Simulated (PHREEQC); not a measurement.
PHREEQC input (ion-association model, phreeqc.dat):

```
SOLUTION 1
  temp 20
  units mol/kgw
  pH 7 charge
  P 0.055
  F 0.21
  Si 4e-06
END
```

Output (species under 1e-10 mol/kgw left out):

```
Initial solution 1.

-----------------------------Solution composition------------------------------

	Elements           Molality       Moles

	F                 2.100e-01   2.100e-01
	P                 5.500e-02   5.500e-02
	Si                4.000e-06   4.000e-06

----------------------------Description of solution----------------------------

                                       pH  =   1.630      Charge balance
                                       pe  =   4.000
    Specific Conductance (µS/cm,  20°C)  = 8120
                        Density (g/cm³)  =   1.00291
                               Volume (L)  =   1.00666
                        Activity of water  =   0.995
                 Ionic strength (mol/kgw)  =   2.665e-02
                       Mass of water (kg)  =   1.000e+00
                 Total alkalinity (eq/kg)  =  -2.650e-01
                       Temperature (°C)  =  20.00
                  Electrical balance (eq)  =  -9.592e-16
 Percent error, 100*(Cat-|An|)/(Cat+|An|)  =  -0.00
                               Iterations  =  19
                                  Total H  = 1.113874e+02
                                  Total O  = 5.572622e+01

----------------------------Distribution of species----------------------------

                                               Log       Log       Log    mole V
   Species          Molality    Activity  Molality  Activity     Gamma  cm³/mol

   H+              2.665e-02   2.344e-02    -1.574    -1.630    -0.056      0.00
   H2O             5.551e+01   9.951e-01     1.744    -0.002     0.000     18.05
F             2.100e-01
   HF              1.928e-01   1.940e-01    -0.715    -0.712     0.003     12.26
   F-              7.082e-03   6.034e-03    -2.150    -2.219    -0.070     -1.27
   HF2-            5.026e-03   4.308e-03    -2.299    -2.366    -0.067     21.93
   SiF6-2          4.000e-06   2.195e-06    -5.398    -5.659    -0.261     42.70
P             5.500e-02
   H3PO4           4.047e-02   4.072e-02    -1.393    -1.390     0.003     47.12
   H2PO4-          1.453e-02   1.254e-02    -1.838    -1.902    -0.064     33.46
   HPO4-2          5.882e-08   3.228e-08    -7.231    -7.491    -0.261      7.33
Si            4.000e-06
   SiF6-2          4.000e-06   2.195e-06    -5.398    -5.659    -0.261     42.70

------------------------------Saturation indices-------------------------------

  Phase               SI** log IAP   log K(293 K,   1 atm)

  Chalcedony      -12.60    -16.21   -3.61  SiO2
  H2(g)           -11.30    -14.39   -3.09  H2
  H2O(g)           -1.64     -0.00    1.63  H2O
  O2(g)           -62.39    -65.25   -2.85  O2
  Quartz          -12.15    -16.21   -4.06  SiO2
  SiO2(a)         -13.46    -16.21   -2.75  SiO2

**For a gas, SI = log10(fugacity). Fugacity = pressure * phi / 1 atm.
  For ideal gases, phi = 1.
```

This is a speciation only: nothing precipitates in the calculation. Species that the database lacks are ignored. SiF6-2 is the database's only silicon fluoride. Rows of some solids may be left out of the saturation table. The pe isn't typed and stays at its default of 4, so the indices of metals, sulfur and redox gases mean little. The printed conductance leaves out ions that have no diffusion coefficient in the database.
